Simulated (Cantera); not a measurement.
Predominance diagram of Ti at 677 °C against the partial pressures of O₂ and CO (log10, bar). Standard-state values (1 bar) from the NASA 1993 polynomials, evaluated with Cantera. Candidates: Ti(α), TiC(s), TiO(s), TiO₂(rutile), Ti₂O₃(s), Ti₃O₅(s), Ti₄O₇(s). Only these pure phases compete in this equilibrium. TiC, TiO: taken at fixed stoichiometry. Not in the tables: Magnéli phases beyond Ti₄O₇, TiC-TiO solid solutions.

```
log p(CO) \ log p(O₂)
        columns: -45, -43, -41.1, -39.1, -37.2, -35.2, -33.3, -31.3, -29.3, -27.4, -25.4, -23.5, -21.5, -19.6, -17.6, -15.7, -13.7, -11.7, -9.8, -7.8, -5.9, -3.9, -2, 0
      0  A A A A A A A A A A A A B A A A A A A A A A A A
   -2.9  A A A A A A A A A A B B B B B B A A A A A A A A
   -5.8  A A A A A A A C B B B B B B B B B B B A A A A A
   -8.7  A A A A D E E C B B B B B B B B B B B B B B A A
  -11.6  A D D D E E E C B B B B B B B B B B B B B B B B
  -14.4  D D D F E E E C B B B B B B B B B B B B B B B B
  -17.3  D F F F E E E C B B B B B B B B B B B B B B B B
  -20.2  F F F F E E E C B B B B B B B B B B B B B B B B
  -23.1  F F F F E E E C B B B B B B B B B B B B B B B B
    -26  F F F F E E E C B B B B B B B B B B B B B B B B
```

A: out of reach (another gas would pass 10 bar, or a non-metal would condense); B: TiO₂(rutile); C: Ti₄O₇(s); D: TiC(s); E: Ti₂O₃(s); F: TiO(s).
